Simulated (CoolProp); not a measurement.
A single-stage vapour-compression cycle with R1234yf: evaporating at 291.15 K (dew point), condensing at 354.15 K (bubble point), superheat 5 K, subcooling 0 K, compressor efficiency 0.7, no pressure losses. Each further row changes one setting.

Model: reference Helmholtz-energy equation of state, Lemmon 2022, in CoolProp.

| case | cooling COP | pressure ratio | discharge temperature (K) | refrigerating effect (kJ/kg) | volumetric capacity (kJ/m³) |
|---|---|---|---|---|---|
| as stated | 1.50 | 4.61 | 364.2 | 57.2 | 1720 |
| evaporating temperature 296.15 K | 1.76 | 3.99 | 363.9 | 60.3 | 2090 |
| condensing temperature 349.15 K | 1.86 | 4.16 | 358.8 | 66.7 | 2000 |
| subcooling 5 K | 1.78 | 4.61 | 364.2 | 67.6 | 2030 |
| superheat 15 K | 1.64 | 4.61 | 372.7 | 67.2 | 1910 |
| compressor efficiency 0.6 | 1.29 | 4.61 | 368.3 | 57.2 | 1720 |
